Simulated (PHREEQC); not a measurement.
PHREEQC input (ion-association model, phreeqc.dat):

```
SOLUTION 1
  temp 25
  units mol/kgw
  pH 7 charge
  S(6) 0.055
  Na 0.0585
  Cl 0.0033
END
```

Output (species under 1e-12 mol/kgw left out):

```
Initial solution 1.

-----------------------------Solution composition------------------------------

	Elements           Molality       Moles

	Cl                3.300e-03   3.300e-03
	Na                5.850e-02   5.850e-02
	S(6)              5.500e-02   5.500e-02

----------------------------Description of solution----------------------------

                                       pH  =   1.638      Charge balance
                                       pe  =   4.000
    Specific Conductance (µS/cm,  25°C)  = 14624
                        Density (g/cm³)  =   1.00230
                               Volume (L)  =   1.00450
                        Activity of water  =   0.998
                 Ionic strength (mol/kgw)  =   1.096e-01
                       Mass of water (kg)  =   1.000e+00
                 Total alkalinity (eq/kg)  =  -5.480e-02
                       Temperature (°C)  =  25.00
                  Electrical balance (eq)  =  -6.748e-14
 Percent error, 100*(Cat-|An|)/(Cat+|An|)  =  -0.00
                               Iterations  =   9
                                  Total H  = 1.110672e+02
                                  Total O  = 5.572622e+01

----------------------------Distribution of species----------------------------

                                               Log       Log       Log    mole V
   Species          Molality    Activity  Molality  Activity     Gamma  cm³/mol

   H+              2.804e-02   2.304e-02    -1.552    -1.638    -0.085      0.00
   H2O             5.551e+01   9.976e-01     1.744    -0.001     0.000     18.07
Cl            3.300e-03
   Cl-             3.300e-03   2.508e-03    -2.481    -2.601    -0.119     18.35
Na            5.850e-02
   Na+             5.591e-02   4.360e-02    -1.253    -1.360    -0.108     -1.07
   NaSO4-          2.589e-03   2.026e-03    -2.587    -2.693    -0.106     16.45
S(6)          5.500e-02
   HSO4-           2.676e-02   2.077e-02    -1.573    -1.683    -0.110     40.55
   SO4-2           2.565e-02   9.273e-03    -1.591    -2.033    -0.442     15.64
   NaSO4-          2.589e-03   2.026e-03    -2.587    -2.693    -0.106     16.45

------------------------------Saturation indices-------------------------------

  Phase               SI** log IAP   log K(298 K,   1 atm)

  H2(g)           -11.32    -14.43   -3.10  H2
  H2O(g)           -1.50     -0.00    1.50  H2O
  Halite           -5.53     -3.96    1.57  NaCl
  O2(g)           -60.64    -63.53   -2.89  O2

**For a gas, SI = log10(fugacity). Fugacity = pressure * phi / 1 atm.
  For ideal gases, phi = 1.
```

No solid was allowed to form. Rows of some solids may be left out of the saturation table. The pe isn't typed and stays at its default of 4, so the indices of metals, sulfur and redox gases mean little.
